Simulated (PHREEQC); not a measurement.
0.029 g of hydrous ferric oxide (600 m²/g; 0.2 weak and 0.005 strong sites per Fe, Dzombak-Morel constants, diffuse double layer) in 1 kg of water with 0.01 mol/kgw of an inert sodium salt and 3.2e-07 mol/kgw Na2HAsO4, 5e-07 mol/kgw CaCl2 and 1.5e-07 mol/kgw NaAsO2, at 25 °C; the pH is set by adding NaOH or the inert anion's acid. No oxygen is let in. No CO2 enters from the air. Nothing may precipitate in this run.

The series has 17 steps of pH, from 3 to 11.

Equilibrium calculation in PHREEQC: ion-association model, wateq4f.dat.

Near which pH is half of the As sorbed, and on which side is more sorbed?

Near pH 9.5, with more sorbed at lower pH.

Near which pH is half of the Ca sorbed, and on which side is more sorbed?

Near pH 8.7, with more sorbed at higher pH.

Near which pH is half of the As sorbed, and on which side is more sorbed?

Near pH 9.1, with more sorbed at lower pH.

The database has no arsenate complexes of Ca. The oxide is taken as insoluble; below pH 4 it would dissolve.
